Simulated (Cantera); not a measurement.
An adiabatic, constant-pressure homogeneous reactor starts with 9.69 % C₂H₄, 18.2 % O₂, 68.3 % N₂, 3.78 % H₂O, equivalence ratio 1.6, at 1375 K and 100000 Pa.

Detailed kinetics in Cantera: GRI-Mech 3.0 (53 species, 325 reactions). GRI-Mech 3.0 was tuned for natural gas; its chemistry of ethylene as a main component is partial and can be far from experiment.

x: mole fraction; the columns are a selection and need not sum to one.

| t (s) | T (K) | x C₂H₄ | x O₂ | x H₂O | x CH₂O | x H₂O₂ | x N₂O |
|---|---|---|---|---|---|---|---|
| 2.00e-6 | 1375 | 0.0969 | 0.182 | 0.0378 | 2.30e-10 | <1e-12 | <1e-12 |
| 4.43e-6 | 1375 | 0.0969 | 0.182 | 0.0378 | (withheld) | <1e-12 | <1e-12 |
| 9.80e-6 | 1375 | 0.0969 | 0.182 | 0.0378 | (withheld) | 1.33e-11 | <1e-12 |
| 2.17e-5 | 1375 | 0.0969 | 0.182 | 0.0378 | (withheld) | 7.75e-10 | <1e-12 |
| 4.80e-5 | 1496 | 0.0767 | 0.159 | 0.0483 | (withheld) | 0.000217 | 2.24e-9 |
| 0.000106 | 2660 | <1e-12 | 0.00257 | 0.123 | (withheld) | 6.03e-8 | 6.59e-8 |
| 0.000235 | 2708 | <1e-12 | 0.00200 | 0.126 | (withheld) | 5.92e-8 | 7.96e-8 |
| 0.000521 | 2743 | <1e-12 | 0.00155 | 0.129 | 3.18e-9 | 5.74e-8 | 9.34e-8 |
| 0.00115 | 2751 | <1e-12 | 0.00140 | 0.129 | 3.31e-9 | 5.58e-8 | 1.01e-7 |
| 0.00255 | 2748 | <1e-12 | 0.00135 | 0.129 | 3.34e-9 | 5.44e-8 | 1.10e-7 |
| 0.00565 | 2747 | <1e-12 | 0.00133 | 0.129 | 3.35e-9 | 5.37e-8 | 1.16e-7 |
| 0.0125 | 2747 | <1e-12 | 0.00132 | 0.129 | 3.35e-9 | 5.37e-8 | 1.16e-7 |
| 0.0277 | 2747 | <1e-12 | 0.00132 | 0.129 | 3.35e-9 | 5.37e-8 | 1.16e-7 |
| 0.0612 | 2747 | <1e-12 | 0.00132 | 0.129 | 3.35e-9 | 5.37e-8 | 1.16e-7 |
| 0.136 | 2747 | <1e-12 | 0.00132 | 0.129 | 3.35e-9 | 5.37e-8 | 1.16e-7 |
| 0.300 | 2747 | <1e-12 | 0.00132 | 0.129 | 3.35e-9 | 5.37e-8 | 1.16e-7 |

Problem. Complete the blanks.

Solution. 
- 4.43e-6, x CH₂O: 1.28e-9
- 9.80e-6, x CH₂O: 1.19e-8
- 2.17e-5, x CH₂O: 4.80e-7
- 4.80e-5, x CH₂O: 0.00349
- 0.000106, x CH₂O: 2.51e-9
- 0.000235, x CH₂O: 2.83e-9
